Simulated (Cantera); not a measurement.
What does this Cantera script print?

```python
import numpy as np
import cantera as ct

gas = ct.Solution("gri30.yaml")
gas.TPX = 1300, 1000000, {'C2H4': 1, 'O2': 6.98, 'N2': 26.2}
reactor = ct.IdealGasConstPressureReactor(gas, energy="on", clone=False)
net = ct.ReactorNet([reactor])
net.rtol, net.atol = 1e-08, 1e-16
show = ['C2H4', 'O2', 'NO', 'C2H', 'NO2', 'H2', 'OH']
times = np.geomspace(2e-06, 0.5, 11)

steps = ct.SolutionArray(gas, extra=["t"])
rows = []
print(f"{'t/s':>10s}{'T/K':>9s}{'P/Pa':>11s}" + "".join(f"{s:>11s}" for s in show))
for t in times:
    while net.time < t:
        t_next = net.step()
        steps.append(gas.state, t=t_next)
    rows.append([np.interp(t, steps.t, y) for y in (steps.T, steps.P, *steps(*show).X.T)])
    print(f"{t:10.3e}{rows[-1][0]:9.1f}{rows[-1][1]:11.4g}" + "".join(f"{x:11.3e}" for x in rows[-1][2:]))
rate = np.gradient(steps.T, steps.t)
print("integrator steps:", len(steps.t))
if steps.T.max() > steps.T[0] + 200:
    print(f"time of steepest temperature rise: {steps.t[rate.argmax()]:.4e} s")
gas.TPX = 1300, 1000000, {'C2H4': 1, 'O2': 6.98, 'N2': 26.2}
gas.equilibrate("HP")
print(f"equilibrium (HP): T = {gas.T:.1f} K  " + "  ".join(f"{s} {gas[s].X[0]:.3e}" for s in show))
```

Output:

```
       t/s      T/K       P/Pa       C2H4         O2         NO        C2H        NO2         H2         OH
 2.000e-06   1300.0      1e+06  2.926e-02  2.042e-01  1.012e-20  1.020e-20  2.731e-27  1.890e-08  5.440e-12
 6.931e-06   1300.0      1e+06  2.926e-02  2.042e-01  7.310e-20  7.836e-20  9.331e-26  6.557e-08  1.210e-11
 2.402e-05   1300.0      1e+06  2.926e-02  2.042e-01  9.340e-19  1.737e-18  1.279e-23  2.282e-07  7.753e-11
 8.326e-05   1300.0      1e+06  2.925e-02  2.042e-01  9.588e-16  6.349e-15  5.065e-18  1.603e-06  6.684e-08
 2.885e-04   2300.8      1e+06  4.915e-27  1.157e-01  1.000e-04  3.165e-23  2.611e-07  1.111e-04  2.695e-03
 1.000e-03   2300.3      1e+06  6.227e-31  1.155e-01  3.583e-04  4.448e-27  9.366e-07  1.108e-04  2.689e-03
 3.466e-03   2298.4      1e+06  1.675e-31  1.151e-01  1.217e-03  1.487e-27  3.184e-06  1.099e-04  2.668e-03
 1.201e-02   2293.0      1e+06  1.449e-31  1.139e-01  3.753e-03  1.261e-27  9.830e-06  1.072e-04  2.609e-03
 4.163e-02   2283.0      1e+06  1.081e-31  1.115e-01  8.448e-03  9.033e-28  2.218e-05  1.023e-04  2.502e-03
 1.443e-01   2278.2      1e+06  9.433e-32  1.104e-01  1.067e-02  7.743e-28  2.805e-05  1.001e-04  2.452e-03
 5.000e-01   2278.1      1e+06  9.407e-32  1.104e-01  1.071e-02  7.719e-28  2.816e-05  1.000e-04  2.451e-03
integrator steps: 1756
time of steepest temperature rise: 1.0880e-04 s
equilibrium (HP): T = 2278.1 K  C2H4 1.247e-31  O2 1.104e-01  NO 1.071e-02  C2H 8.499e-28  NO2 2.816e-05  H2 1.000e-04  OH 2.451e-03
```

Detailed kinetics in Cantera: GRI-Mech 3.0 (53 species, 325 reactions). GRI-Mech 3.0 was tuned for natural gas; its chemistry of ethylene as a main component is partial and can be far from experiment.
